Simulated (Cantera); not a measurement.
A Cantera script and what it prints.

```python
import numpy as np
import cantera as ct

gas_names = """
    F FO FO2 F2 F2O FS2F,fluorodisu H HF HOF HO2 HSO3F H2 H2F2 H2O H2O2 H2S H2SO4 H3F3 H4F4 H5F5 H6F6
    H7F7 O OH O2 O3 S SF SF2 SF3 SF4 SF5 SF6 SH SO SOF2 SO2 SO2F2 SO3 S2 S2F2,thiothiony S2O S8
""".split()
cond_names = """
    H2O(s) H2O(L) H2SO4(L) S(cr1) S(cr2) S(L)
""".split()


def load(file, names, dense=False):
    # The tables refer to 1 bar. Condensed volumes are neglected.
    table = {s.name: s for s in ct.Species.list_from_file(file)}
    out = []
    for n in names:
        d = dict(table[n].input_data)
        d["thermo"] = dict(d["thermo"], **{"reference-pressure": 1e5})
        if dense:
            d["equation-of-state"] = {"model": "constant-volume", "density": "1e6 g/cm^3"}
        out.append(ct.Species.from_dict(d))
    return out


gas = ct.Solution(thermo="ideal-gas", species=load("nasa_gas.yaml", gas_names))
cond = {s.name: ct.Solution(thermo="fixed-stoichiometry", species=[s], name=s.name)
        for s in load("nasa_condensed.yaml", cond_names, dense=True)}
atoms = {
    'HF': {'H': 1, 'F': 1},
    'SO2': {'S': 1, 'O': 2},
    'H2': {'H': 2},
}
top_T = {}  # K; cautious upper limits of use, not melting points


def equilibrate(T, P, feed):
    n = {}
    for name, mol in feed.items():
        for a, k in atoms[name].items():
            n[a] = n.get(a, 0.0) + k * mol
    gas.TPX = T, P, n
    mass = sum(n.values()) * gas.mean_molecular_weight
    gas.equilibrate("TP")
    valid = [c for c in cond.values() if c.min_temp <= T <= top_T.get(c.name, c.max_temp)]
    mix = ct.Mixture([(gas, mass / gas.mean_molecular_weight)] + [(c, 0.0) for c in valid])
    mix.T, mix.P = T, P
    mix.equilibrate("TP", solver="vcs", rtol=1e-11, max_steps=5000)
    return mix


results = []
T = 1575  # K
P = 10000  # Pa
for m in [0.093, 0.2, 0.3, 0.41, 0.51, 0.62, 0.72, 0.83, 0.93]:
    feed = {'HF': 1, 'SO2': m, 'H2': 1.2}  # mol
    mix = equilibrate(T, P, feed)
    results.append((T, P, feed, dict(zip(mix.species_names, mix.species_moles))))
    x = sorted(zip(gas.X, gas.species_names), reverse=True)
    print(f"T = {T:g} K  P = {P:g} Pa  n(SO2) = {m:g} mol  gas = {mix.phase_moles(0):.4g} mol")
    print("   x: " + "  ".join(f"{s} {v:.3e}" for v, s in x if v > 0.0001))
    print("   condensed (mol): " + ("  ".join(f"{mix.phase(i).name} {mix.phase_moles(i):.4g}"
          for i in range(1, mix.n_phases) if mix.phase_moles(i) > 1e-12) or "none"))
```

It prints:

```
T = 1575 K  P = 10000 Pa  n(SO2) = 0.093 mol  gas = 2.216 mol
   x: HF 4.513e-01  H2 4.292e-01  H2O 8.383e-02  H2S 2.792e-02  S2 6.407e-03  SH 1.128e-03
   condensed (mol): none
T = 1575 K  P = 10000 Pa  n(SO2) = 0.2 mol  gas = 2.257 mol
   x: HF 4.431e-01  H2 3.157e-01  H2O 1.759e-01  H2S 3.920e-02  S2 2.334e-02  SH 1.846e-03  SO2 5.472e-04  SO 2.220e-04
   condensed (mol): none
T = 1575 K  P = 10000 Pa  n(SO2) = 0.3 mol  gas = 2.31 mol
   x: HF 4.329e-01  H2O 2.531e-01  H2 2.271e-01  S2 4.282e-02  H2S 3.820e-02  SO2 2.964e-03  SH 2.121e-03  SO 6.013e-04  S2O 1.418e-04
   condensed (mol): none
T = 1575 K  P = 10000 Pa  n(SO2) = 0.41 mol  gas = 2.384 mol
   x: HF 4.194e-01  H2O 3.176e-01  H2 1.535e-01  S2 6.213e-02  H2S 3.110e-02  SO2 1.230e-02  SH 2.100e-03  SO 1.345e-03  S2O 3.821e-04
   condensed (mol): none
T = 1575 K  P = 10000 Pa  n(SO2) = 0.51 mol  gas = 2.465 mol
   x: HF 4.056e-01  H2O 3.496e-01  H2 1.116e-01  S2 7.307e-02  SO2 3.061e-02  H2S 2.452e-02  SO 2.209e-03  SH 1.942e-03  S2O 6.806e-04
   condensed (mol): none
T = 1575 K  P = 10000 Pa  n(SO2) = 0.62 mol  gas = 2.564 mol
   x: HF 3.900e-01  H2O 3.625e-01  H2 8.520e-02  S2 7.848e-02  SO2 5.850e-02  H2S 1.940e-02  SO 3.108e-03  SH 1.759e-03  S2O 9.926e-04
   condensed (mol): none
T = 1575 K  P = 10000 Pa  n(SO2) = 0.72 mol  gas = 2.659 mol
   x: HF 3.761e-01  H2O 3.636e-01  SO2 8.649e-02  S2 8.007e-02  H2 7.065e-02  H2S 1.625e-02  SO 3.798e-03  SH 1.618e-03  S2O 1.225e-03
   condensed (mol): none
T = 1575 K  P = 10000 Pa  n(SO2) = 0.83 mol  gas = 2.765 mol
   x: HF 3.617e-01  H2O 3.596e-01  SO2 1.175e-01  S2 8.004e-02  H2 5.993e-02  H2S 1.378e-02  SO 4.427e-03  SH 1.489e-03  S2O 1.428e-03
   condensed (mol): none
T = 1575 K  P = 10000 Pa  n(SO2) = 0.93 mol  gas = 2.862 mol
   x: H2O 3.535e-01  HF 3.494e-01  SO2 1.449e-01  S2 7.919e-02  H2 5.291e-02  H2S 1.210e-02  SO 4.903e-03  S2O 1.573e-03  SH 1.392e-03
   condensed (mol): none
```

Method: chemical equilibrium by Gibbs-energy minimisation in Cantera with the NASA 1993 tables (ideal gas, pure condensed phases).
